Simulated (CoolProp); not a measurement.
The fluid at 268.21 K and 0.0258 MPa expands adiabatically to 0.00175 MPa with isentropic efficiency 0.8. The same conditions are run with several fluids, on thermodynamics alone (safety and materials aside).

Computed with CoolProp (reference Helmholtz-energy equation of state of each fluid (R1224YDZ: Akasaka 2023; dimethyl ether: Wu 2011; 1-butene: Lemmon 2005; nitrogen: Span 2000)).

```csv
fluid,work (kJ/kg),final temperature (K),final density (kg/m³)
R1224YDZ,28.6,___,0.141
dimethyl ether,86.1,198.9,___
1-butene,73.3,210.7,0.0562
nitrogen,___,153.1,0.0385
```

Q: Complete the blanks.

A: 
- R1224YDZ, final temperature (K): 222.7
- dimethyl ether, final density (kg/m³): 0.0488
- nitrogen, work (kJ/kg): 120
